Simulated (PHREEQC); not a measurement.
PHREEQC input (ion-association model, phreeqc.dat):

```
SOLUTION 1
  temp 55
  units mmol/kgw
  pH 7 charge
  B 15
  P 16.5
  Na 33
END
```

Output (species under 1e-10 mol/kgw left out):

```
Initial solution 1.

-----------------------------Solution composition------------------------------

	Elements           Molality       Moles

	B                 1.500e-02   1.500e-02
	Na                3.300e-02   3.300e-02
	P                 1.650e-02   1.650e-02

----------------------------Description of solution----------------------------

                                       pH  =   7.920      Charge balance
                                       pe  =   4.000
    Specific Conductance (µS/cm,  55°C)  = 4586
                        Density (g/cm³)  =   0.98823
                               Volume (L)  =   1.01522
                        Activity of water  =   0.999
                 Ionic strength (mol/kgw)  =   4.732e-02
                       Mass of water (kg)  =   1.000e+00
                 Total alkalinity (eq/kg)  =   1.650e-02
                       Temperature (°C)  =  55.00
                  Electrical balance (eq)  =  -3.231e-13
 Percent error, 100*(Cat-|An|)/(Cat+|An|)  =  -0.00
                               Iterations  =   7
                                  Total H  = 1.110739e+02
                                  Total O  = 5.561722e+01

----------------------------Distribution of species----------------------------

                                               Log       Log       Log    mole V
   Species          Molality    Activity  Molality  Activity     Gamma  cm³/mol

   OH-             7.545e-06   6.081e-06    -5.122    -5.216    -0.094     -3.57
   H+              1.416e-08   1.202e-08    -7.849    -7.920    -0.071      0.00
   H2O             5.551e+01   9.989e-01     1.744    -0.000     0.000     18.28
B             1.500e-02
   H3BO3           1.367e-02   1.382e-02    -1.864    -1.860     0.005     40.88
   H2BO3-          1.334e-03   1.087e-03    -2.875    -2.964    -0.089     (0)
Na            3.300e-02
   Na+             3.258e-02   2.668e-02    -1.487    -1.574    -0.087     -0.15
   NaHPO4-         4.207e-04   3.464e-04    -3.376    -3.460    -0.084     37.57
P             1.650e-02
   HPO4-2          1.473e-02   6.659e-03    -1.832    -2.177    -0.345      6.00
   H2PO4-          1.344e-03   1.107e-03    -2.871    -2.956    -0.084     32.66
   NaHPO4-         4.207e-04   3.464e-04    -3.376    -3.460    -0.084     37.57
   PO4-3           2.841e-06   4.304e-07    -5.547    -6.366    -0.820    -24.69
   H3PO4           2.683e-09   2.712e-09    -8.571    -8.567     0.005     48.54

------------------------------Saturation indices-------------------------------

  Phase               SI** log IAP   log K(328 K,   1 atm)

  H2(g)           -23.97    -27.11   -3.14  H2
  H2O(g)           -0.81     -0.00    0.81  H2O
  O2(g)           -26.32    -29.37   -3.05  O2

**For a gas, SI = log10(fugacity). Fugacity = pressure * phi / 1 atm.
  For ideal gases, phi = 1.
```

Precipitation was switched off in this run. Complexes and solids missing from the database can't appear. Away from 25 °C the constants follow the database's enthalpies or fits; those with neither stay at their 25 °C values. Rows of some solids may be left out of the saturation table. The pe isn't typed and stays at its default of 4, so the indices of metals, sulfur and redox gases mean little. The printed conductance leaves out ions that have no diffusion coefficient in the database. Solids whose constants lack an enthalpy keep their 25 °C log K in the table.
